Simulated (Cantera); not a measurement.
A perfectly stirred reactor is fed with 8.76 % C2H6, 19.2 % O2, 72.0 % N2, at 10.0 bar; it is adiabatic with a 725 K inlet, and is followed from long to short residence time, starting on the burning branch (τ in s: 0.18, 0.074, 0.03, 0.012, 0.005, 0.002, 0.00083, 0.00034, 0.00014, 5.6e-05, 2.3e-05, 9.3e-06).

Cantera simulation using GRI-Mech 3.0 (53 species, 325 reactions); the numbers are that mechanism's predictions, not measurements.

x: mole fraction; the columns are a selection and need not sum to one.

```tsv
τ (s)	T (K)	x C2H6	x O2	x NO2	x N2O	x OH
0.18	2210	7.33e-8	8.75e-6	2.57e-10	4.65e-9	0.000143
0.074	2210	1.79e-7	1.99e-5	3.77e-10	7.10e-9	0.000149
0.030	2210	4.48e-7	4.65e-5	5.60e-10	1.21e-8	0.000156
0.012	2211	1.15e-6	0.000110	8.28e-10	2.09e-8	0.000166
0.0050	2213	2.82e-6	0.000248	1.19e-9	3.20e-8	0.000183
0.0020	2213	7.09e-6	0.000560	1.74e-9	4.27e-8	0.000213
0.00083	2211	1.68e-5	0.00118	2.51e-9	4.90e-8	0.000257
0.00034	2200	?	?	?	5.11e-8	?
0.00014	2174	9.87e-5	0.00487	5.14e-9	4.94e-8	0.000398
5.6e-5	2112	?	?	?	4.92e-8	?
2.3e-5	725	0.0876	0.192	<1e-12	<1e-12	<1e-12
9.3e-6	725	0.0876	0.192	<1e-12	<1e-12	<1e-12
```

### Question
Complete the blanks.

### Answer

- 0.00034, x C2H6: 4.02e-5
- 0.00034, x O2: 0.00242
- 0.00034, x NO2: 3.64e-9
- 0.00034, x OH: 0.000321
- 5.6e-5, x C2H6: 0.000292
- 5.6e-5, x O2: 0.0106
- 5.6e-5, x NO2: 6.56e-9
- 5.6e-5, x OH: 0.000448
